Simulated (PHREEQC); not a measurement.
0.19 g of hydrous ferric oxide (600 m²/g; 0.2 weak and 0.005 strong sites per Fe, Dzombak-Morel constants, diffuse double layer) in 1 kg of water with 0.01 mol/kgw of an inert sodium salt and 0.015 mmol/kgw CuSO4, at 25 °C; the pH is set by adding NaOH or the inert anion's acid. Oxygen is held at 0.21 atm. CO2 from the air is kept out. Precipitation was switched off in this run.

The series has 13 steps of pH, from 3 to 11.

Model: ion-association model, wateq4f.dat, run in PHREEQC.

### Question
Near which pH is half of the S sorbed, and on which side is more sorbed?

### Answer
Near pH 6.5, with more sorbed at lower pH.

### Question
Near which pH is half of the Cu sorbed, and on which side is more sorbed?

### Answer
Near pH 5.1, with more sorbed at higher pH.

Species that the database lacks are ignored. The database's constant for dissolved Cu(OH)2 is higher than later reviews accept. The oxide is taken as insoluble; below pH 4 it would dissolve.
